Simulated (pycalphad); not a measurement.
An equivalent pycalphad script:

```python
from pycalphad import Database, equilibrium, calculate, variables as v
import numpy as np
db = Database('COST507.tdb')
comps = ['AL', 'SI', 'MN', 'VA']
phases = ['AL11MN4', 'AL12MN', 'AL4MN', 'AL6MN', 'AL8MN5_D810', 'ALMNSI_ALPHA', 'ALMNSI_BETA', 'ALMNSI_DELTA', 'BCC_A2', 'CBCC_A12', 'CUB_A13', 'DIAMOND_A4', 'FCC_A1', 'HCP_A3', 'LIQUID', 'MN11SI19', 'MN3SI', 'MN5SI3', 'MN6SI', 'MN9SI2', 'MNSI']
eq = equilibrium(db, comps, phases, {v.X('SI'): 0.0351, v.X('MN'): 0.194, v.T: np.arange(1850, 499, -25), v.P: 101325, v.N: 1}, output=['HM', 'SM'])
```

Source of the numbers: pycalphad with the COST 507 light-alloy database (1999); pressure 1 atm. The data set is of 1999 and partly superseded. Amounts are mole fractions of atoms. Diffusion is slow at the low end, where real alloys seldom reach equilibrium.

Results at three of the temperatures:

```
T = 1550.00 K, P = 101325 Pa, N = 1 mol of atoms
G = -100362 J/mol, H = 40517 J/mol, S = 90.89 J/(mol K)  (SER reference)
chemical potentials (J/mol): Al -91110, Si -128230, Mn -132083
phase             fraction      x(Al)      x(Si)      x(Mn)
LIQUID              1.0000     0.7709     0.0351     0.1940
```

```
T = 725.00 K, P = 101325 Pa, N = 1 mol of atoms
G = -43724 J/mol, H = -11992 J/mol, S = 43.77 J/(mol K)  (SER reference)
chemical potentials (J/mol): Al -28511, Si -60435, Mn -101155
phase             fraction      x(Al)      x(Si)      x(Mn)
ALMNSI_BETA         0.4420     0.7304     0.0388     0.2308
ALMNSI_ALPHA        0.3955     0.7807     0.0454     0.1739
AL6MN               0.1625     0.8571       none     0.1429
```

```
T = 500.00 K, P = 101325 Pa, N = 1 mol of atoms
G = -35064 J/mol, H = -18667 J/mol, S = 32.79 J/(mol K)  (SER reference)
chemical potentials (J/mol): Al -20570, Si -74847, Mn -85462
phase             fraction      x(Al)      x(Si)      x(Mn)
ALMNSI_BETA         0.4314     0.7308     0.0385     0.2308
ALMNSI_ALPHA        0.4257     0.7826     0.0435     0.1739
AL6MN               0.1429     0.8571       none     0.1429
```

Changes of the phase set, refined by bisection:

```
T (K)                      phases above                        phases below
-------  ------------------------------  ----------------------------------
1223.4                           liquid                    AL11MN4 + liquid
1222.2                 AL11MN4 + liquid      AL11MN4 + ALMNSI_BETA + liquid
1193.0   AL11MN4 + ALMNSI_BETA + liquid                ALMNSI_BETA + liquid
1182.3             ALMNSI_BETA + liquid        AL4MN + ALMNSI_BETA + liquid
977 ± 1    AL4MN + ALMNSI_BETA + liquid        AL6MN + ALMNSI_BETA + liquid
937.5      AL6MN + ALMNSI_BETA + liquid  AL6MN + ALMNSI_ALPHA + ALMNSI_BETA
```

Database names, with the compositions (at.%) that they take in these runs: ALMNSI_BETA: Al 72 Mn 23 Si 4; AL11MN4: Al 73 Mn 27; AL4MN: Al 80 Mn 20; AL6MN: Al 86 Mn 14; ALMNSI_ALPHA: Al 75-78 Mn 17 Si 4-7. An entry "none" or "no" means that the model of the phase leaves that element out.
